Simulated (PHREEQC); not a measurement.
Part of a PHREEQC output (ion-association model, wateq4f.dat) (species under 1e-09 mol/kgw left out):

```
Initial solution 1.

-----------------------------Solution composition------------------------------

	Elements           Molality       Moles

	B                 6.900e-06   6.900e-06
	F                 6.668e-03   6.668e-03
	S(6)              6.900e-05   6.900e-05
	Si                1.100e-03   1.100e-03

----------------------------Description of solution----------------------------

                                       pH  =   2.718      Charge balance
                                       pe  =   4.000
                        Activity of water  =   1.000
                 Ionic strength (mol/kgw)  =   2.652e-03
                       Mass of water (kg)  =   1.000e+00
                 Total alkalinity (eq/kg)  =  -6.806e-03
                       Temperature (°C)  =  36.00
                  Electrical balance (eq)  =   2.144e-15
 Percent error, 100*(Cat-|An|)/(Cat+|An|)  =   0.00
                               Iterations  =  17
                                  Total H  = 1.110191e+02
                                  Total O  = 5.550861e+01

----------------------------Distribution of species----------------------------

                                               Log       Log       Log    mole V
   Species          Molality    Activity  Molality  Activity     Gamma  cm³/mol

   H+              2.021e-03   1.915e-03    -2.694    -2.718    -0.023      0.00
   H2O             5.551e+01   9.999e-01     1.744    -0.000     0.000     18.13
B             6.900e-06
   H3BO3           4.929e-06   4.932e-06    -5.307    -5.307     0.000     (0)
   BF4-            1.467e-06   1.383e-06    -5.833    -5.859    -0.026     (0)
   BF3OH-          2.742e-07   2.584e-07    -6.562    -6.588    -0.026     (0)
   BF2(OH)2-       2.279e-07   2.148e-07    -6.642    -6.668    -0.026     (0)
   BF(OH)3-        1.619e-09   1.526e-09    -8.791    -8.816    -0.026     (0)
F             6.668e-03
   HF              2.444e-03   2.446e-03    -2.612    -2.612     0.000     (0)
   F-              7.371e-04   6.954e-04    -3.132    -3.158    -0.025     (0)
   SiF6-2          5.739e-04   4.572e-04    -3.241    -3.340    -0.099     (0)
   H2F2            1.039e-05   1.040e-05    -4.983    -4.983     0.000     (0)
   HF2-            7.426e-06   7.006e-06    -5.129    -5.155    -0.025     (0)
   BF4-            1.467e-06   1.383e-06    -5.833    -5.859    -0.026     (0)
   BF3OH-          2.742e-07   2.584e-07    -6.562    -6.588    -0.026     (0)
   BF2(OH)2-       2.279e-07   2.148e-07    -6.642    -6.668    -0.026     (0)
   BF(OH)3-        1.619e-09   1.526e-09    -8.791    -8.816    -0.026     (0)
S(6)          6.900e-05
   SO4-2           5.742e-05   4.573e-05    -4.241    -4.340    -0.099     (0)
   HSO4-           1.158e-05   1.094e-05    -4.936    -4.961    -0.025     (0)
Si            1.100e-03
   SiF6-2          5.739e-04   4.572e-04    -3.241    -3.340    -0.099     (0)
   H4SiO4          5.261e-04   5.264e-04    -3.279    -3.279     0.000     (0)

------------------------------Saturation indices-------------------------------

  Phase               SI** log IAP   log K(309 K,   1 atm)

  Chalcedony        0.15     -3.28   -3.43  SiO2
  Cristobalite      0.16     -3.28   -3.44  SiO2
  H2(g)           -13.44    -16.63   -3.20  H2
  H2O(g)           -1.24     -0.00    1.24  H2O
  O2(g)           -52.73    -55.69   -2.96  O2
  Quartz            0.55     -3.28   -3.82  SiO2
  Silicagel        -0.38     -3.28   -2.90  SiO2
  SiO2(a)          -0.65     -3.28   -2.62  SiO2

**For a gas, SI = log10(fugacity). Fugacity = pressure * phi / 1 atm.
  For ideal gases, phi = 1.
```

Q: What share of the B does its main species hold, and what mean charge does dissolved B carry?

A: H3BO3 holds 71 % of the B; over all its species the charge per B is -0.29.

Precipitation was switched off in this run. Examples of supersaturated solids here: Quartz (slow to form), Chalcedony (slow to form). Others may be too. Complexes and solids missing from the database can't appear. Constants without temperature data keep their 25 °C values here. SiF6-2 is the database's only silicon fluoride. Real BF4- forms and hydrolyses slowly; the run takes it at equilibrium. Rows of some solids may be left out of the saturation table. The pe isn't typed and stays at its default of 4, so the indices of metals, sulfur and redox gases mean little. Solids whose constants lack an enthalpy keep their 25 °C log K in the table.
